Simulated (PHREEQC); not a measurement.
Make-up at 25 °C: 18 mmol/kgw Na2B4O7 and 1 mmol/kgw H4SiO4. Closed to the air; pH follows from the charge balance.

Equilibrium calculation in PHREEQC: Pitzer model, pitzer.dat.

Task: Give the saturation index SI = log(IAP/K) of NaB5O8:5H2O (NaB5O8:5H2O), NaBO2:4H2O (NaBO2:4H2O), Borax (Na2(B4O5(OH)4):8H2O), Boric_acid,s (B(OH)3), SiO2(a) (SiO2), before anything precipitates. Which could form?

Result: NaB5O8:5H2O -5.75; NaBO2:4H2O -3.43; Borax -3.18; Boric_acid,s -1.47; SiO2(a) -0.44. All of them are undersaturated. (pH 9.17.)
